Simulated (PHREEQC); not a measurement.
A PHREEQC input (ion-association model, phreeqc.dat):

```
SOLUTION 1
  temp 25
  units mg/L
  pH 6.69
  pe 2.6
  Na 3740
  K 90.8 charge
  Ca 118
  Mg 97.8
  Cl 6550
  S(6) 188 as SO4
  Alkalinity 0.102 as HCO3
  Ba 2.75
  Zn 2.14
END
USE solution 1
EQUILIBRIUM_PHASES 1
  CO2(g) -2.5 10
END
```

The run finishes without an error or a warning.

Its last state differs from that of the intended input:

| quantity | as run | intended |
|---|---|---|
| KSO4- (mol/kgw) | 3.34e-5 | 6.63e-6 |
| SI of Barite (BaSO4) | +1.20 | +1.21 |
| SI of Gypsum (CaSO4:2H2O) | -1.84 | -1.82 |

Task: One thing in the input isn't as intended. What explains the difference?

Result: This is not unique; one that fits is The fault: charge balance asked on the minor ion K. The line should read `K 90.8` where the input has `K 90.8 charge`.
